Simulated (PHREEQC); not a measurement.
PHREEQC input (ion-association model, phreeqc.dat):

```
SOLUTION 1
  temp 25
  units mol/kgw
  pH 7 charge
  C(4) 0.1537
  Na 0.3037
  Cl 0.002
  K 0.002
END
```

Output:

```
Initial solution 1.

-----------------------------Solution composition------------------------------

	Elements           Molality       Moles

	C(4)              1.537e-01   1.537e-01
	Cl                2.000e-03   2.000e-03
	K                 2.000e-03   2.000e-03
	Na                3.037e-01   3.037e-01

----------------------------Description of solution----------------------------

                                       pH  =  11.045      Charge balance
                                       pe  =   4.000
    Specific Conductance (µS/cm,  25°C)  = 16192
                        Density (g/cm³)  =   1.01354
                               Volume (L)  =   1.00281
                        Activity of water  =   0.993
                 Ionic strength (mol/kgw)  =   2.961e-01
                       Mass of water (kg)  =   1.000e+00
                 Total alkalinity (eq/kg)  =   3.037e-01
                       Total CO2 (mol/kg)  =   1.537e-01
                       Temperature (°C)  =  25.00
                  Electrical balance (eq)  =   1.424e-12
 Percent error, 100*(Cat-|An|)/(Cat+|An|)  =   0.00
                               Iterations  =   9
                                  Total H  = 1.110194e+02
                                  Total O  = 5.596897e+01

----------------------------Distribution of species----------------------------

                                               Log       Log       Log    mole V
   Species          Molality    Activity  Molality  Activity     Gamma  cm³/mol

   OH-             1.652e-03   1.115e-03    -2.782    -2.953    -0.171     -3.30
   H+              1.152e-11   9.016e-12   -10.939   -11.045    -0.106      0.00
   H2O             5.551e+01   9.935e-01     1.744    -0.003     0.000     18.07
C(4)          1.537e-01
   NaCO3-          7.884e-02   5.785e-02    -1.103    -1.238    -0.134      0.84
   CO3-2           6.951e-02   1.893e-02    -1.158    -1.723    -0.565     -3.20
   HCO3-           5.038e-03   3.640e-03    -2.298    -2.439    -0.141     25.85
   NaHCO3          3.137e-04   3.359e-04    -3.503    -3.474     0.030      1.80
   CO2             6.938e-08   7.427e-08    -7.159    -7.129     0.030     34.43
   (CO2)2          9.458e-17   1.012e-16   -16.024   -15.995     0.030     68.87
Cl            2.000e-03
   Cl-             2.000e-03   1.373e-03    -2.699    -2.862    -0.163     18.55
H(0)          1.075e-33
   H2              5.376e-34   5.755e-34   -33.270   -33.240     0.030     28.61
K             2.000e-03
   K+              2.000e-03   1.364e-03    -2.699    -2.865    -0.166      9.42
Na            3.037e-01
   Na+             2.245e-01   1.641e-01    -0.649    -0.785    -0.136     -0.82
   NaCO3-          7.884e-02   5.785e-02    -1.103    -1.238    -0.134      0.84
   NaHCO3          3.137e-04   3.359e-04    -3.503    -3.474     0.030      1.80
   NaOH            1.710e-14   1.830e-14   -13.767   -13.738     0.030     (0)
O(0)          2.321e-26
   O2              1.160e-26   1.242e-26   -25.935   -25.906     0.030     30.40

------------------------------Saturation indices-------------------------------

  Phase               SI** log IAP   log K(298 K,   1 atm)

  CO2(g)           -5.66     -7.13   -1.47  CO2
  H2(g)           -30.14    -33.24   -3.10  H2
  H2O(g)           -1.51     -0.00    1.50  H2O
  Halite           -5.22     -3.65    1.57  NaCl
  O2(g)           -23.01    -25.91   -2.89  O2
  Sylvite          -6.63     -5.73    0.90  KCl

**For a gas, SI = log10(fugacity). Fugacity = pressure * phi / 1 atm.
  For ideal gases, phi = 1.
```

This is a speciation only: nothing precipitates in the calculation. Rows of some solids may be left out of the saturation table. The pe isn't typed and stays at its default of 4, so the indices of metals, sulfur and redox gases mean little.
